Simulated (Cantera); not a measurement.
Charge: 1 mol Cu, 14 mol NH3, 24 mol CO, at 1.00 bar.

Cantera equilibrium calculation (NASA polynomials, part measured and part estimated; ideal gas, pure solids and liquids). Candidate condensed phases: C, C6H6, C7H8, C8H18, Cu, CuO, Cu(OH)2, Cu2O, H2O; 139 gas species. Equilibrium is a limit: real reactors are often held back by kinetics, nucleation or transport.

x: gas mole fraction; n: condensed amount in mol.

```csv
T (K),x CO,x H2,x N2,x Cu,x H2O,x CH4,n C(graphite),n Cu(l)
1373,0.461,0.402,0.135,7.90e-7,0.000867,0.000814,0.0228,1.000
1423,0.461,0.403,0.135,2.09e-6,0.000573,0.000617,0.00524,1.000
1473,0.461,0.403,0.135,5.17e-6,0.000428,0.000433,0,1.000
1523,0.461,0.403,0.135,1.20e-5,0.000359,0.000283,0,0.999
1573,0.461,0.403,0.135,2.65e-5,0.000316,0.000183,0,0.999
1623,0.461,0.403,0.135,5.55e-5,0.000290,0.000117,0,0.997
1673,0.461,0.403,0.135,0.000111,0.000275,7.52e-5,0,0.994
1723,0.461,0.403,0.134,(withheld),0.000266,(withheld),0,0.989
1773,0.461,0.403,0.134,(withheld),0.000260,(withheld),0,0.979
1823,0.461,0.403,0.134,0.000704,0.000257,2.13e-5,0,0.963
1873,0.461,0.403,0.134,0.00122,0.000256,1.45e-5,0,0.936
1923,0.460,0.402,0.134,0.00204,0.000255,9.97e-6,0,0.893
```

Fill in the missing entries.


- 1723, x Cu: 0.000213
- 1723, x CH4: 4.87e-5
- 1773, x Cu: 0.000394
- 1773, x CH4: 3.20e-5
